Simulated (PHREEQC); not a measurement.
PHREEQC input (ion-association model, phreeqc.dat):

```
SOLUTION 1
  temp 25
  units mmol/kgw
  pH 7 charge
  P 1.8
  N(-3) 3.6
  Si 0.012
END
```

Output (species under 1e-10 mol/kgw left out):

```
Initial solution 1.

-----------------------------Solution composition------------------------------

	Elements           Molality       Moles

	N(-3)             3.600e-03   3.600e-03
	P                 1.800e-03   1.800e-03
	Si                1.200e-05   1.200e-05

----------------------------Description of solution----------------------------

                                       pH  =   8.029      Charge balance
                                       pe  =   4.000
    Specific Conductance (µS/cm,  25°C)  = 396
                        Density (g/cm³)  =   0.99720
                               Volume (L)  =   1.00305
                        Activity of water  =   1.000
                 Ionic strength (mol/kgw)  =   5.015e-03
                       Mass of water (kg)  =   1.000e+00
                 Total alkalinity (eq/kg)  =   1.800e-03
                       Temperature (°C)  =  25.00
                  Electrical balance (eq)  =  -2.441e-13
 Percent error, 100*(Cat-|An|)/(Cat+|An|)  =  -0.00
                               Iterations  =   5
                                  Total H  = 1.110287e+02
                                  Total O  = 5.551347e+01

----------------------------Distribution of species----------------------------

                                               Log       Log       Log    mole V
   Species          Molality    Activity  Molality  Activity     Gamma  cm³/mol

   OH-             1.169e-06   1.083e-06    -5.932    -5.966    -0.033     -4.07
   H+              1.001e-08   9.348e-09    -7.999    -8.029    -0.030      0.00
   H2O             5.551e+01   9.999e-01     1.744    -0.000     0.000     18.07
N(-3)         3.600e-03
   NH4+            3.408e-03   3.151e-03    -2.467    -2.502    -0.034     18.00
   NH3             1.918e-04   1.921e-04    -3.717    -3.717     0.001     24.42
P             1.800e-03
   HPO4-2          1.607e-03   1.193e-03    -2.794    -2.924    -0.129      6.86
   H2PO4-          1.933e-04   1.796e-04    -3.714    -3.746    -0.032     33.25
   PO4-3           1.141e-07   5.751e-08    -6.943    -7.240    -0.297    -22.91
   H3PO4           2.468e-10   2.471e-10    -9.608    -9.607     0.001     47.41
Si            1.200e-05
   H4SiO4          1.180e-05   1.181e-05    -4.928    -4.928     0.001     52.08
   H3SiO4-         2.011e-07   1.863e-07    -6.697    -6.730    -0.033     28.01

------------------------------Saturation indices-------------------------------

  Phase               SI** log IAP   log K(298 K,   1 atm)

  Chalcedony       -1.38     -4.93   -3.55  SiO2
  H2(g)           -24.11    -27.21   -3.10  H2
  H2O(g)           -1.50     -0.00    1.50  H2O
  NH3(g)           -5.51     -3.72    1.80  NH3
  O2(g)           -35.07    -37.96   -2.89  O2
  Quartz           -0.95     -4.93   -3.98  SiO2
  SiO2(a)          -2.22     -4.93   -2.71  SiO2

**For a gas, SI = log10(fugacity). Fugacity = pressure * phi / 1 atm.
  For ideal gases, phi = 1.
```

Precipitation was switched off in this run. Species that the database lacks are ignored. Rows of some solids may be left out of the saturation table. The pe isn't typed and stays at its default of 4, so the indices of metals, sulfur and redox gases mean little.
